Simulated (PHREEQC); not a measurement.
# Brine

A solution holds 3.7 mol/kgw CaCl2, 0.37 mol/kgw H3BO3 and 0.0116 mol/kgw KBr, at 20 °C. Closed to the air; pH follows from the charge balance.

Model: Pitzer model, pitzer.dat, run in PHREEQC.

```json
{
  "pH": "2.25",
  "ionic_strength": "11.1 mol/kgw",
  "activity_of_water": "0.651",
  "density": "1.279 g/cm³",
  "osmotic_coefficient": "2.073"
}
```

```csv
species,molality,activity,log γ
Cl-,7.40,5.61,-0.121
Ca+2,3.70,108,1.466
B(OH)3,0.369,1.42,0.583
Br-,0.0116,0.0129,0.046
K+,0.0116,0.0105,-0.042
H+,0.000259,0.00563,1.337
B3O3(OH)4-,0.000172,3.53e-5,-0.689
CaB(OH)4+,8.03e-5,0.000456,0.754
B(OH)4-,6.12e-6,9.44e-8,-1.812
B4O5(OH)4-2,2.49e-7,3.37e-11,-3.868
```

No solid was allowed to form. The solution is supersaturated, for example in Boric_acid,s, so a real one may precipitate; this is no full list. In brines, pH and single-ion activities rest on the MacInnes convention.
